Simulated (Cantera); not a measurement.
A closed system holds: 1 mol Fe3O4, 1.6 mol CO, 0.79 mol N2, 1.7 mol C, at 2050 K and 75.0 Torr.

These are equilibrium values from Cantera (NASA tables, ideal gas, pure condensed phases), not measurements of a reactor. Candidate condensed phases: C, Fe, Fe(CO)5, FeO, Fe2O3, Fe3O4; 27 gas species. Each liquid is taken as pure. Mutual solubility and eutectic melting of coexisting phases are not modelled. The tables' stoichiometric FeO is somewhat more stable than real wüstite, so its field is too wide. FeO: taken at fixed stoichiometry. The numbers say what is thermodynamically allowed, not how fast it happens.

Base state: CO 0.729, N2 0.192, CO2 0.0723, Fe 0.00630, FeO 6.68e-5 (mole fractions); condensed: Fe(l) + FeO(l).

Task: What changes in the equilibrium state with this change: Fe3O4 replaced by Cu2O?

Result: 
```json
[
 {"species": "CO", "before": "0.729", "after": "0.715"},
 {"species": "N2", "before": "0.192", "after": "0.217"},
 {"species": "Cu", "before": "0", "after": "0.0677"},
 {"species": "CO2", "before": "0.0723", "after": "1.04e-6"},
 {"species": "Fe", "before": "0.00630", "after": "0"},
 {"species": "Cu2", "before": "0", "after": "0.000330"},
 {"species": "FeO", "before": "6.68e-5", "after": "0"},
 {"species": "Fe(l), mol", "before": "0.972", "after": "0"},
 {"species": "FeO(l), mol", "before": "2.00", "after": "0"},
 {"species": "C(graphite), mol", "before": "0", "after": "0.700"},
 {"species": "Cu(l), mol", "before": "0", "after": "1.75"}
]
```
Further candidate phases: Cu, CuO, Cu2O.

Task: What changes in the equilibrium state with this change: temperature from 2050 K to 1823 K?

Result: 
```
species       before     after
-----------  -------  --------
CO             0.729     0.722
N2             0.192     0.193
CO2           0.0723    0.0841
Fe           0.00630  0.000407
FeO          6.68e-5   2.32e-6
Fe(l), mol     0.972      1.04
FeO(l), mol     2.00      1.96
```
